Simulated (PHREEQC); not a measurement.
Ca(OH)2 is added in steps, without added water, to 1 kg of water holding 0.0027 mol CdCl2, 0.0072 mol MgSO4, 0.052 mol H2SO4 and 0.092 mol NaCl, at 25 °C. O2 is buffered at 0.21 atm. No CO2 enters from the air. Solids allowed: Gypsum, Brucite, Portlandite, Cd(OH)2, CdOHCl, Halite, Mirabilite, Epsomite. Others were left out.

Base run: PHREEQC, ion-association model, wateq4f.dat. Each further column changes one thing. The table gives pH.

| Ca(OH)2 added (mol) | base | H2SO4 left out | diluted 100-fold with water | no solid may form |
|---|---|---|---|---|
| 0 | 1.27 | (withheld) | 3.02 | 1.27 |
| 0.008125 | 1.36 | 10.03 | 12.08 | 1.36 |
| 0.01354 | 1.43 | 11.71 | 12.29 | 1.43 |
| 0.02167 | 1.55 | 12.20 | 12.46 | 1.55 |
| 0.02979 | 1.67 | (withheld) | 12.46 | 1.71 |
| 0.03521 | 1.79 | 12.44 | 12.46 | (withheld) |
| 0.04333 | 2.07 | 12.44 | 12.46 | 2.16 |
| 0.05146 | 3.26 | 12.44 | 12.46 | 3.39 |
| 0.05688 | 9.86 | 12.44 | 12.46 | (withheld) |
| 0.065 | 11.61 | 12.44 | 12.46 | 12.01 |

Problem. Some entries are withheld; supply them.

Solution. 
- 0, H2SO4 left out: 6.21
- 0.02979, H2SO4 left out: 12.41
- 0.03521, no solid may form: 1.85
- 0.05688, no solid may form: 11.44

 In at least one series the solution becomes supersaturated in solids that the run did not let form, among them Gypsum, Brucite, Cd(OH)2, CdOHCl.
